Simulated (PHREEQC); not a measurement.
Part of a PHREEQC output (ion-association model, phreeqc.dat) (species under 1e-09 mol/kgw left out):

```
Initial solution 1.

-----------------------------Solution composition------------------------------

	Elements           Molality       Moles

	B                 2.200e-03   2.200e-03
	F                 6.970e-02   6.970e-02
	S(6)              1.700e-04   1.700e-04
	Si                8.900e-03   8.900e-03

----------------------------Description of solution----------------------------

                                       pH  =   1.749      Charge balance
                                       pe  =   4.000
    Specific Conductance (µS/cm,  25°C)  = 6403
                        Density (g/cm³)  =   0.99820
                               Volume (L)  =   1.00346
                        Activity of water  =   0.999
                 Ionic strength (mol/kgw)  =   2.932e-02
                       Mass of water (kg)  =   1.000e+00
                 Total alkalinity (eq/kg)  =  -7.004e-02
                       Temperature (°C)  =  25.00
                  Electrical balance (eq)  =  -9.714e-17
 Percent error, 100*(Cat-|An|)/(Cat+|An|)  =  -0.00
                               Iterations  =  13
                                  Total H  = 1.110418e+02
                                  Total O  = 5.550767e+01

----------------------------Distribution of species----------------------------

                                               Log       Log       Log    mole V
   Species          Molality    Activity  Molality  Activity     Gamma  cm³/mol

   H+              2.038e-02   1.783e-02    -1.691    -1.749    -0.058      0.00
   H2O             5.551e+01   9.993e-01     1.744    -0.000     0.000     18.07
B             2.200e-03
   BF4-            1.928e-03   1.641e-03    -2.715    -2.785    -0.070     (0)
   H3BO3           1.710e-04   1.721e-04    -3.767    -3.764     0.003     39.23
   BF3OH-          8.658e-05   7.368e-05    -4.063    -4.133    -0.070     (0)
   BF2(OH)2-       1.445e-05   1.229e-05    -4.840    -4.910    -0.070     (0)
   BF(OH)3-        2.467e-08   2.099e-08    -7.608    -7.678    -0.070     (0)
F             6.970e-02
   SiF6-2          8.863e-03   4.731e-03    -2.052    -2.325    -0.273     43.10
   HF              8.137e-03   8.192e-03    -2.090    -2.087     0.003     12.50
   BF4-            1.928e-03   1.641e-03    -2.715    -2.785    -0.070     (0)
   F-              3.623e-04   3.063e-04    -3.441    -3.514    -0.073     -1.18
   BF3OH-          8.658e-05   7.368e-05    -4.063    -4.133    -0.070     (0)
   BF2(OH)2-       1.445e-05   1.229e-05    -4.840    -4.910    -0.070     (0)
   HF2-            1.131e-05   9.628e-06    -4.946    -5.016    -0.070     22.19
   BF(OH)3-        2.467e-08   2.099e-08    -7.608    -7.678    -0.070     (0)
S(6)          1.700e-04
   HSO4-           8.845e-05   7.527e-05    -4.053    -4.123    -0.070     40.41
   SO4-2           8.155e-05   4.341e-05    -4.089    -4.362    -0.274     15.04
Si            8.900e-03
   SiF6-2          8.863e-03   4.731e-03    -2.052    -2.325    -0.273     43.10
   H4SiO4          3.707e-05   3.732e-05    -4.431    -4.428     0.003     52.08

------------------------------Saturation indices-------------------------------

  Phase               SI** log IAP   log K(298 K,   1 atm)

  Chalcedony       -0.88     -4.43   -3.55  SiO2
  H2(g)           -11.55    -14.65   -3.10  H2
  H2O(g)           -1.50     -0.00    1.50  H2O
  O2(g)           -60.19    -63.09   -2.89  O2
  Quartz           -0.45     -4.43   -3.98  SiO2
  SiO2(a)          -1.72     -4.43   -2.71  SiO2

**For a gas, SI = log10(fugacity). Fugacity = pressure * phi / 1 atm.
  For ideal gases, phi = 1.
```

Question: What share of the F does its main species hold, and what mean charge does dissolved F carry?

Answer: SiF6-2 holds 76 % of the F; over all its species the charge per F is -0.29.

No solid was allowed to form. SiF6-2 is the database's only silicon fluoride. Real BF4- forms and hydrolyses slowly; the run takes it at equilibrium. Rows of some solids may be left out of the saturation table. The pe isn't typed and stays at its default of 4, so the indices of metals, sulfur and redox gases mean little. The printed conductance leaves out ions that have no diffusion coefficient in the database.
